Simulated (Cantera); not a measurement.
**Formation from one mole of S2**

Standard-state values (1 bar) from the NASA 1993 polynomials, evaluated with Cantera. Values are per mole of reaction as written; species without (g) are pure solids or liquids, kept so even where they would boil at 1 bar. FeS: taken at fixed stoichiometry.

4 K + S2(g) = 2 K2S

```tsv
T (K)	ΔH° (kJ)	ΔS° (J/K)	ΔG° (kJ)	log10 K	condensed phases
300	-881.5	-256.5	-804.6	140.09	K(s), K2S(s)
350	-891.2	-285.3	-791.4	118.10	K(l), K2S(s)
425	-891.9	-287.2	-769.9	94.62	K(l), K2S(s)
500	-892.0	-287.3	-748.3	78.18	K(l), K2S(s)
575	-891.4	-286.3	-726.8	66.02	K(l), K2S(s)
650	-890.6	-284.9	-705.4	56.68	K(l), K2S(s)
725	-889.7	-283.7	-684.1	49.28	K(l), K2S(s)
800	-888.7	-282.3	-662.8	43.28	K(l), K2S(s)
875	-886.7	-279.9	-641.8	38.31	K(l), K2S(s)
950	-882.0	-274.9	-620.9	34.14	K(l), K2S(s)
1025	-871.8	-264.5	-600.7	30.61	K(l), K2S(s)
1100	-857.9	-251.4	-581.4	27.61	K(l), K2S(s)
```

2 Pb + S2(g) = 2 PbS

```
T (K)  ΔH° (kJ)  ΔS° (J/K)  ΔG° (kJ)  log10 K  condensed phases
-----  --------  ---------  --------  -------  ----------------
300      -325.0     -175.1    -272.5    47.44     Pb(s), PbS(s)
350      -324.4     -173.2    -263.8    39.37     Pb(s), PbS(s)
425      -323.5     -171.0    -250.9    30.83     Pb(s), PbS(s)
500      -322.7     -169.2    -238.1    24.88     Pb(s), PbS(s)
575      -322.0     -167.8    -225.5    20.48     Pb(s), PbS(s)
650      -330.9     -182.8    -212.2    17.05     Pb(l), PbS(s)
725      -330.2     -181.7    -198.5    14.30     Pb(l), PbS(s)
800      -329.4     -180.6    -184.9    12.07     Pb(l), PbS(s)
875      -328.4     -179.4    -171.4    10.23     Pb(l), PbS(s)
950      -327.3     -178.2    -158.0     8.69     Pb(l), PbS(s)
1025     -326.1     -177.0    -144.7     7.37     Pb(l), PbS(s)
1100     -324.7     -175.7    -131.4     6.24     Pb(l), PbS(s)
```

3 Ni + S2(g) = Ni3S2

| T (K) | ΔH° (kJ) | ΔS° (J/K) | ΔG° (kJ) | log10 K | condensed phases |
|---|---|---|---|---|---|
| 300 | -344.7 | -184.0 | -289.5 | 50.41 | Ni(s), Ni3S2(s) |
| 350 | -344.4 | -182.9 | -280.3 | 41.84 | Ni(s), Ni3S2(s) |
| 425 | -343.8 | -181.6 | -266.7 | 32.77 | Ni(s), Ni3S2(s) |
| 500 | -343.3 | -180.4 | -253.1 | 26.44 | Ni(s), Ni3S2(s) |
| 575 | -342.9 | -179.6 | -239.6 | 21.77 | Ni(s), Ni3S2(s) |
| 650 | -343.3 | -180.3 | -226.1 | 18.17 | Ni(s), Ni3S2(s) |
| 725 | -342.3 | -178.8 | -212.6 | 15.32 | Ni(s), Ni3S2(s) |
| 800 | -340.7 | -176.7 | -199.3 | 13.01 | Ni(s), Ni3S2(s) |
| 875 | -281.2 | -105.0 | -189.3 | 11.30 | Ni(s), Ni3S2(s) |
| 950 | -276.9 | -100.3 | -181.6 | 9.98 | Ni(s), Ni3S2(s) |
| 1025 | -272.6 | -96.0 | -174.2 | 8.88 | Ni(s), Ni3S2(s) |
| 1100 | -248.8 | -73.5 | -167.9 | 7.97 | Ni(s), Ni3S2(l) |

2 Fe + S2(g) = 2 FeS

```
T (K)  ΔH° (kJ)  ΔS° (J/K)  ΔG° (kJ)  log10 K
-----  --------  ---------  --------  -------
300      -332.0     -163.1    -283.1    49.29
350      -330.5     -158.6    -275.0    41.04
425      -322.2     -137.7    -263.7    32.41
500      -318.4     -129.3    -253.7    26.50
575      -314.8     -122.6    -244.3    22.19
650      -311.8     -117.6    -235.3    18.91
725      -310.5     -115.8    -226.6    16.32
800      -309.7     -114.8    -217.9    14.23
875      -309.6     -114.5    -209.3    12.50
950      -310.1     -115.2    -200.7    11.04
1025     -312.0     -117.1    -192.0     9.79
1100     -315.7     -120.6    -183.1     8.69
```
